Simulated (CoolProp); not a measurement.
The fluid at 298.15 K and 0.677 MPa flows at 1 m/s in a round tube of 25 mm bore and 15 µm roughness, fully developed (64/Re and Nu = 3.66 if laminar; Colebrook and Gnielinski if turbulent). The same conditions are run with several fluids, on thermodynamics alone (safety and materials aside).

The numbers come from the reference Helmholtz-energy equation of state of each fluid (R143a: Lemmon and Jacobsen 2000; C2F6 (R116): Lemmon 2006; CF4 (R14): Platzer 1990; sulfur hexafluoride: Guder 2009; CHF3 (R23): Penoncello 2003) in CoolProp. The equations of Platzer and Polt are older, rougher fits.

| fluid | Reynolds number | Darcy friction factor | pressure drop (Pa/m) | heat-transfer coefficient (W/(m² K)) | mass flow (kg/h) |
|---|---|---|---|---|---|
| R143a | 58100 | ___ | 11.7 | ___ | 46.2 |
| C2F6 (R116) | 71900 | ___ | 17.6 | 98.6 | 71.9 |
| CF4 (R14) | 35100 | 0.0243 | ___ | 58.2 | 43.6 |
| sulfur hexafluoride | 70500 | ___ | ___ | 89.0 | ___ |
| CHF3 (R23) | 33800 | 0.0245 | 9.89 | ___ | 35.7 |

Question: Some entries are withheld; supply them.

Answer: 
- R143a, Darcy friction factor: 0.0223
- R143a, heat-transfer coefficient (W/(m² K)): 85.4
- C2F6 (R116), Darcy friction factor: 0.0216
- CF4 (R14), pressure drop (Pa/m): 12.0
- sulfur hexafluoride, Darcy friction factor: 0.0217
- sulfur hexafluoride, pressure drop (Pa/m): 18.8
- sulfur hexafluoride, mass flow (kg/h): 76.6
- CHF3 (R23), heat-transfer coefficient (W/(m² K)): 51.8

Transport values come from each fluid's own correlations; those of R143a, C2F6 (R116), CF4 (R14) are estimates that may be off by 10 % or more.
